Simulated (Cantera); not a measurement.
Feed: 1 mol Si3N4, 0.019 mol CO2, 89 mol N2, held at 2098 K and 2.30 mbar.

Equilibrium computed with Cantera from the NASA thermochemical tables; the gas is ideal and each condensed phase is pure. Candidate condensed phases: C, Si, SiC, SiO2, Si2N2O, Si3N4; 34 gas species. The tables' values for SiN are old estimates; treat these amounts as uncertain. Kinetics and transport are ignored.

Base state: N2 0.969, Si 0.0302, SiO 0.000337, SiN 0.000297, Si2 0.000208, Si2N 0.000190, Si2C 0.000133, CO 6.74e-5 (mole fractions); condensed: gas only.

What changes in the equilibrium state with this change: Si3N4 replaced by SiC?


```json
[
 {"species": "N2", "before": "0.969", "after": "0.995"},
 {"species": "Si", "before": "0.0302", "after": "0.00440"},
 {"species": "CO", "before": "6.74e-5", "after": "0.000420"},
 {"species": "SiC2", "before": "4.85e-7", "after": "0.000281"},
 {"species": "Si3", "before": "2.26e-5", "after": "7.00e-8"},
 {"species": "C(graphite), mol", "before": "0", "after": "0.367"},
 {"species": "SiC(s), mol", "before": "0", "after": "0.544"}
]
```
